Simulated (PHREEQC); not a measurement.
Part of a PHREEQC output (ion-association model, phreeqc.dat) (species under 1e-09 mol/kgw left out):

```
Initial solution 1.

-----------------------------Solution composition------------------------------

	Elements           Molality       Moles

	F                 6.100e-01   6.100e-01
	N(-3)             2.200e-01   2.200e-01
	Si                2.200e-02   2.200e-02

----------------------------Description of solution----------------------------

                                       pH  =   3.196      Charge balance
                                       pe  =   4.000
    Specific Conductance (µS/cm,  93°C)  = 47726
                        Density (g/cm³)  =   0.97013
                               Volume (L)  =   1.04778
                        Activity of water  =   0.989
                 Ionic strength (mol/kgw)  =   2.428e-01
                       Mass of water (kg)  =   1.000e+00
                 Total alkalinity (eq/kg)  =  -3.900e-01
                       Temperature (°C)  =  93.00
                  Electrical balance (eq)  =  -7.008e-16
 Percent error, 100*(Cat-|An|)/(Cat+|An|)  =  -0.00
                               Iterations  =  19
                                  Total H  = 1.121944e+02
                                  Total O  = 5.550622e+01

----------------------------Distribution of species----------------------------

                                               Log       Log       Log    mole V
   Species          Molality    Activity  Molality  Activity     Gamma  cm³/mol

   H+              8.314e-04   6.370e-04    -3.080    -3.196    -0.116      0.00
   OH-             1.050e-09   6.887e-10    -8.979    -9.162    -0.183     -4.28
   H2O             5.551e+01   9.892e-01     1.744    -0.005     0.000     18.70
F             6.100e-01
   HF              2.185e-01   2.311e-01    -0.660    -0.636     0.024     14.06
   F-              9.418e-02   6.180e-02    -1.026    -1.209    -0.183     -2.65
   HF2-            8.264e-02   5.828e-02    -1.083    -1.234    -0.152     22.68
   SiF6-2          2.200e-02   5.138e-03    -1.658    -2.289    -0.632     44.28
N(-3)         2.200e-01
   NH4+            2.200e-01   1.373e-01    -0.658    -0.862    -0.205     18.06
   NH3             5.601e-06   5.923e-06    -5.252    -5.227     0.024     23.83
Si            2.200e-02
   SiF6-2          2.200e-02   5.138e-03    -1.658    -2.289    -0.632     44.28

------------------------------Saturation indices-------------------------------

  Phase               SI** log IAP   log K(366 K,   1 atm)

  Chalcedony       -7.32    -10.23   -2.91  SiO2
  H2(g)           -14.67    -17.78   -3.11  H2
  H2O(g)           -0.12     -0.00    0.12  H2O
  NH3(g)           -5.92     -5.23    0.69  NH3
  O2(g)           -35.84    -38.96   -3.11  O2
  Quartz           -7.06    -10.23   -3.17  SiO2
  SiO2(a)          -7.97    -10.23   -2.26  SiO2

**For a gas, SI = log10(fugacity). Fugacity = pressure * phi / 1 atm.
  For ideal gases, phi = 1.
```

What share of the F does its main species hold, and what mean charge does dissolved F carry?

HF holds 36 % of the F; over all its species the charge per F is -0.36.

No solid was allowed to form. Species that the database lacks are ignored. At this temperature some constants are extrapolated from 25 °C, and those without enthalpy data are left unchanged. SiF6-2 is the database's only silicon fluoride. Rows of some solids may be left out of the saturation table. The pe isn't typed and stays at its default of 4, so the indices of metals, sulfur and redox gases mean little. The printed conductance leaves out ions that have no diffusion coefficient in the database. Solids whose constants lack an enthalpy keep their 25 °C log K in the table.
